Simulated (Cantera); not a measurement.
An adiabatic, constant-pressure homogeneous reactor starts with 9.51 % C2H4, 19.0 % O2, 71.5 % N2, at 1025 K and 548 Torr.

Detailed kinetics in Cantera: GRI-Mech 3.0 (53 species, 325 reactions). GRI-Mech 3.0 was tuned for natural gas; its chemistry of ethylene as a main component is partial and can be far from experiment.

Q: Predict: time of steepest temperature rise; temperature at 1.00 s; equilibrium temperature; x(O2) at 1.00 s; x(H) at 1.00 s; x(CO2) at 1.00 s.

A: 
```json
{
 "time_of_steepest_temperature_rise": "0.124 s",
 "temperature at 1.00 s": "2630 K",
 "equilibrium_temperature": "2630 K",
 "x(O2) at 1.00 s": "0.000927 (gas-phase equilibrium 0.000927)",
 "x(H) at 1.00 s": "0.0112 (gas-phase equilibrium 0.0112)",
 "x(CO2) at 1.00 s": "0.0459 (gas-phase equilibrium 0.0459)"
}
```
